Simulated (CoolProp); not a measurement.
A single-stage vapour-compression cycle with R1234ze(Z): evaporating at 307.15 K (dew point), condensing at 329.15 K (bubble point), superheat 5 K, subcooling 5 K, compressor efficiency 0.85, no pressure losses. Each further row changes one setting.

Values from CoolProp's reference Helmholtz-energy equation of state, Akasaka 2019.

```
case                              cooling COP  pressure ratio  discharge temperature (K)  refrigerating effect (kJ/kg)  volumetric capacity (kJ/m³)
--------------------------------  -----------  --------------  -------------------------  ----------------------------  ---------------------------
as stated                                11.2            1.93                      335.9                           183                         2100
evaporating temperature 312.15 K         15.0            1.65                      335.4                           186                         2490
condensing temperature 324.15 K          14.8            1.68                      330.7                           189                         2180
subcooling 10 K                          11.6            1.93                      335.9                           189                         2180
superheat 15 K                           11.3            1.93                      345.8                           192                         2110
compressor efficiency 0.75               9.88            1.93                      338.0                           183                         2100
```
